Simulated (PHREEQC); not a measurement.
Solution (25 °C): 0.013 mol/kgw Ca(OH)2, 0.0014 mol/kgw CaSO4 and 1.2e-05 mol/kgw Sr(OH)2. Closed to the air; pH follows from the charge balance.

Equilibrium calculation in PHREEQC: ion-association model, wateq4f.dat.

Each row changes one thing in this solution. Precipitation was switched off in this run.

```csv
case,pH,ionic strength (mol/kgw),Ca+2 (mol/kgw),CaOH+ (mol/kgw),SO4-2 (mol/kgw),CaSO4 (mol/kgw),SI of Portlandite (Ca(OH)2),SI of Gypsum (CaSO4:2H2O)
as made,12.29,0.0380,0.0116,0.00227,0.000886,0.000514,-0.44,-1.01
CaSO4 from 0.0014 to 0.00154 mol/kgw,12.29,0.0384,0.0117,0.00228,0.000974,0.000566,-0.44,-0.96
Sr(OH)2 from 1.2e-05 to 6e-05 mol/kgw,12.30,0.0382,0.0116,0.00228,0.000885,0.000512,-0.44,-1.01
0.0019 mol/kgw BaCl2 added,12.29,0.0434,0.0118,0.00221,0.000804,0.000440,-0.46,-1.07
temperature from 25 to 80 °C,10.93,0.0418,0.0137,0.000107,0.000756,0.000643,+0.40,-0.94
CaSO4 replaced by Al2(SO4)3 at the same molality,12.06,0.0350,0.0103,0.00119,0.00273,0.00147,-0.96,-0.55
```

Complexes and solids missing from the database can't appear. Some of these states are supersaturated (in Barite, Portlandite, for instance). Away from 25 °C the constants follow the database's enthalpies or fits; those with neither stay at their 25 °C values.
